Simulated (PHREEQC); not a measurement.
Predominance of Pb at 25 °C: total Pb 0.002 mol/kgw, in an inert sodium salt; pH is set by adding NaOH or an inert acid, and the ionic strength runs from 0.011 to 0.53 mol/kgw over the map. No CO2 enters from the air. The second axis is log10 of total S(6) in mol/kgw; Pb is present as Pb, under 0.21 atm of O2. Solids allowed: Litharge, Anglesite, Larnakite. Others were left out.  Each point names the form that holds most of the Pb.

The numbers come from PHREEQC with the ion-association model, wateq4f.dat.

Question: At log total S(6) = -5.9, how does the predominant form change with pH (grid from 1 to 9, step 0.5)?

Answer: Pb+2 at pH 1 to 7; Pb3(OH)4+2 at pH 7.5 to 8.5; Litharge (solid) at pH 9.

Question: At log total S(6) = -2.15, how does the predominant form change with pH (grid from 1 to 9, step 0.5)?

Answer: Anglesite (solid) at pH 1 to 6; Larnakite (solid) at pH 6.5 to 9.

Phases and species missing from the database can't appear, and slow reactions may keep a real system off this map.
